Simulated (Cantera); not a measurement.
Input: 1 mol CH4, a varied amount of CO2, 1.1 mol N2, held at 2175 °C and 14300 Torr.

These are equilibrium values from Cantera (NASA tables, ideal gas, pure condensed phases), not measurements of a reactor. Candidate condensed phases: C, C6H6, C7H8, C8H18, H2O; 136 gas species. The numbers say what is thermodynamically allowed, not how fast it happens.

Task: Which condensed phases are stable at each of these points (n(CO2) (mol)): 0.39, 0.5, 0.63, 0.81, 1, 1.3, 1.7, 2.2, 2.8, 3.5, 4.5, 5.8?

Result: 
```json
[
 {"n(CO2) (mol)": "0.39", "condensed phases": "C(graphite)", "C condensed (%)": "34.2"},
 {"n(CO2) (mol)": "0.5", "condensed phases": "C(graphite)", "C condensed (%)": "24.3"},
 {"n(CO2) (mol)": "0.63", "condensed phases": "C(graphite)", "C condensed (%)": "14.4"},
 {"n(CO2) (mol)": "0.81", "condensed phases": "C(graphite)", "C condensed (%)": "3.1"},
 {"n(CO2) (mol)": "1", "condensed phases": "gas only", "C condensed (%)": "0.0"},
 {"n(CO2) (mol)": "1.3", "condensed phases": "gas only", "C condensed (%)": "0.0"},
 {"n(CO2) (mol)": "1.7", "condensed phases": "gas only", "C condensed (%)": "0.0"},
 {"n(CO2) (mol)": "2.2", "condensed phases": "gas only", "C condensed (%)": "0.0"},
 {"n(CO2) (mol)": "2.8", "condensed phases": "gas only", "C condensed (%)": "0.0"},
 {"n(CO2) (mol)": "3.5", "condensed phases": "gas only", "C condensed (%)": "0.0"},
 {"n(CO2) (mol)": "4.5", "condensed phases": "gas only", "C condensed (%)": "0.0"},
 {"n(CO2) (mol)": "5.8", "condensed phases": "gas only", "C condensed (%)": "0.0"}
]
```

From 0.39 mol CO2 to 0.81 mol CO2 the condensed part is C(graphite). From 1 mol CO2 to 5.8 mol CO2 nothing is condensed.
